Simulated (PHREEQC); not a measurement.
PHREEQC input (ion-association model, wateq4f.dat):

```
SOLUTION 1
  temp 85
  units mol/kgw
  pH 7 charge
  F 0.0928
  N(-3) 0.0074
  Si 0.013
  B 0.49
END
```

Output:

```
Initial solution 1.

-----------------------------Solution composition------------------------------

	Elements           Molality       Moles

	B                 4.900e-01   4.900e-01
	F                 9.280e-02   9.280e-02
	N(-3)             7.400e-03   7.400e-03
	Si                1.300e-02   1.300e-02

----------------------------Description of solution----------------------------

                                       pH  =   1.820      Charge balance
                                       pe  =   4.000
                        Activity of water  =   0.991
                 Ionic strength (mol/kgw)  =   2.486e-02
                       Mass of water (kg)  =   1.000e+00
                 Total alkalinity (eq/kg)  =  -8.540e-02
                       Temperature (°C)  =  85.00
                  Electrical balance (eq)  =  -6.338e-13
 Percent error, 100*(Cat-|An|)/(Cat+|An|)  =  -0.00
                               Iterations  =   9
                                  Total H  = 1.125273e+02
                                  Total O  = 5.696716e+01

----------------------------Distribution of species----------------------------

                                               Log       Log       Log    mole V
   Species          Molality    Activity  Molality  Activity     Gamma  cm³/mol

   H+              1.744e-02   1.514e-02    -1.758    -1.820    -0.062      0.00
   OH-             2.364e-11   1.981e-11   -10.626   -10.703    -0.077     (0)
   H2O             5.551e+01   9.909e-01     1.744    -0.004     0.000     18.60
B             4.900e-01
   H3BO3           4.653e-01   4.680e-01    -0.332    -0.330     0.002     (0)
   BF4-            1.662e-02   1.381e-02    -1.779    -1.860    -0.080     (0)
   BF2(OH)2-       4.962e-03   4.123e-03    -2.304    -2.385    -0.080     (0)
   BF3OH-          3.083e-03   2.562e-03    -2.511    -2.591    -0.080     (0)
   BF(OH)3-        3.499e-05   2.908e-05    -4.456    -4.536    -0.080     (0)
   H2BO3-          5.326e-08   4.426e-08    -7.274    -7.354    -0.080     (0)
F             9.280e-02
   BF4-            1.662e-02   1.381e-02    -1.779    -1.860    -0.080     (0)
   HF              6.877e-03   6.917e-03    -2.163    -2.160     0.002     (0)
   BF2(OH)2-       4.962e-03   4.123e-03    -2.304    -2.385    -0.080     (0)
   BF3OH-          3.083e-03   2.562e-03    -2.511    -2.591    -0.080     (0)
   F-              1.104e-04   9.250e-05    -3.957    -4.034    -0.077     (0)
   BF(OH)3-        3.499e-05   2.908e-05    -4.456    -4.536    -0.080     (0)
   SiF6-2          1.319e-05   6.800e-06    -4.880    -5.167    -0.288     (0)
   H2F2            1.143e-05   1.150e-05    -4.942    -4.939     0.002     (0)
   HF2-            3.220e-06   2.698e-06    -5.492    -5.569    -0.077     (0)
H(0)          1.962e-15
   H2              9.812e-16   9.868e-16   -15.008   -15.006     0.002     (0)
N(-3)         7.400e-03
   NH4+            7.400e-03   6.235e-03    -2.131    -2.205    -0.074     (0)
   NH3             7.769e-09   7.769e-09    -8.110    -8.110     0.000     (0)
O(0)          0.000e+00
   O2              0.000e+00   0.000e+00   -46.259   -46.257     0.002     (0)
Si            1.300e-02
   H4SiO4          1.299e-02   1.306e-02    -1.886    -1.884     0.002     (0)
   SiF6-2          1.319e-05   6.800e-06    -4.880    -5.167    -0.288     (0)
   H3SiO4-         6.525e-10   5.489e-10    -9.185    -9.261    -0.075     (0)
   H2SiO4-2        7.357e-20   3.836e-20   -19.133   -19.416    -0.283     (0)

------------------------------Saturation indices-------------------------------

  Phase               SI** log IAP   log K(358 K,   1 atm)

  Chalcedony        1.10     -1.88   -2.97  SiO2
  Cristobalite      1.04     -1.88   -2.91  SiO2
  H2(g)           -11.64    -15.01   -3.37  H2
  H2O(g)           -0.22     -0.00    0.22  H2O
  NH3(g)           -8.88     -8.11    0.77  NH3
  O2(g)           -43.15    -46.26   -3.11  O2
  Quartz            1.37     -1.88   -3.24  SiO2
  Silicagel         0.60     -1.88   -2.47  SiO2
  SiO2(a)           0.42     -1.88   -2.30  SiO2

**For a gas, SI = log10(fugacity). Fugacity = pressure * phi / 1 atm.
  For ideal gases, phi = 1.
```

This is a speciation only: nothing precipitates in the calculation. The solution is supersaturated, for example in SiO2(a), Quartz (slow to form), so a real one may precipitate; this is no full list. Complexes and solids missing from the database can't appear. At this temperature some constants are extrapolated from 25 °C, and those without enthalpy data are left unchanged. SiF6-2 is the database's only silicon fluoride. Real BF4- forms and hydrolyses slowly; the run takes it at equilibrium. Rows of some solids may be left out of the saturation table. The pe isn't typed and stays at its default of 4, so the indices of metals, sulfur and redox gases mean little. Solids whose constants lack an enthalpy keep their 25 °C log K in the table.
